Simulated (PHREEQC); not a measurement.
Predominance of As at 25 °C: total As 2e-05 mol/kgw, in an inert sodium salt; pH is set by adding NaOH or an inert acid, and the ionic strength runs from 0.0011 to 0.14 mol/kgw over the map. No CO2 enters from the air. The second axis is pe, inside the stability field of water, with full redox equilibrium. Only these solids could form: Arsenolite, As_native.  Each point names the form that holds most of the As.

The numbers come from PHREEQC with the ion-association model, wateq4f.dat.

Q: At pe = 9, how does the predominant form change with pH (grid from 1 to 11, step 1)?

A: H3AsO4 (aq) at pH 1 to 2; H2AsO4- at pH 3 to 7; HAsO4-2 at pH 8 to 11.

Q: At pe = 1, how does the predominant form change with pH (grid from 1 to 13, step 1)?

A: As_native (solid) at pH 1; H3AsO3 (aq) at pH 2 to 6; H2AsO4- at pH 7; HAsO4-2 at pH 8 to 11; AsO4-3 at pH 12 to 13.

Phases and species missing from the database can't appear, and slow reactions may keep a real system off this map.
